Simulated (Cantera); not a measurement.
Cantera with NASA thermochemical tables; ideal gases at 1 bar, condensed phases pure. Values are per mole of reaction as written; species without (g) are pure solids or liquids, kept so even where they would boil at 1 bar.

H2S(g) + 2 K → K2S + 2 H(g), with ΔH° = 80.0 kJ and ΔS° = 9.7 J/K at 300 K.

### Question
How far is the shortcut ΔG° ≈ ΔH°(300 K) − T·ΔS°(300 K) from the full temperature-dependent value at 375, 425, 475, 525, 575, 625, 675, 725, 775, 825 K?

### Answer
```csv
T (K),shortcut (kJ),full (kJ),difference (kJ),difference in log10 K,condensed phases
375,76.3,76.7,-0.4,0.05,"K(l), K2S(s)"
425,75.9,76.6,-0.8,0.10,"K(l), K2S(s)"
475,75.4,76.4,-1.1,0.12,"K(l), K2S(s)"
525,74.9,76.1,-1.3,0.13,"K(l), K2S(s)"
575,74.4,75.7,-1.3,0.12,"K(l), K2S(s)"
625,73.9,75.2,-1.3,0.11,"K(l), K2S(s)"
675,73.4,74.6,-1.1,0.09,"K(l), K2S(s)"
725,72.9,73.8,-0.9,0.06,"K(l), K2S(s)"
775,72.4,73.0,-0.6,0.04,"K(l), K2S(s)"
825,72.0,72.1,-0.2,0.01,"K(l), K2S(s)"
```
The shortcut ignores heat capacities and the phase changes listed.
